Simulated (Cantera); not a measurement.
Feed: 1 mol FeS2, 2.8 mol H2, a varied amount of N2, held at 29.0 Pa.

Equilibrium computed with Cantera from the NASA thermochemical tables; the gas is ideal and each condensed phase is pure. Candidate condensed phases: Fe, FeS, FeS2, S; 16 gas species. Metal and sulfide melt together well below either melting point, which pure phases cannot show. Mutual solubility and eutectic melting of coexisting phases are not modelled. FeS: taken at fixed stoichiometry. Kinetics and transport are ignored.

Q: What condenses at these points (T in K, n(N2) in mol): (1448, 12); (1398, 30); (1498, 12); (1398, 92); (1048, 38); (1498, 47)?

A: 
```tsv
T (K)	n(N2) in mol	condensed phases	Fe condensed (%)
1448	12	FeS	99.8
1398	30	FeS	99.9
1498	12	Fe + FeS	99.2
1398	92	Fe	99.5
1048	38	FeS	100.0
1498	47	Fe	97.5
```
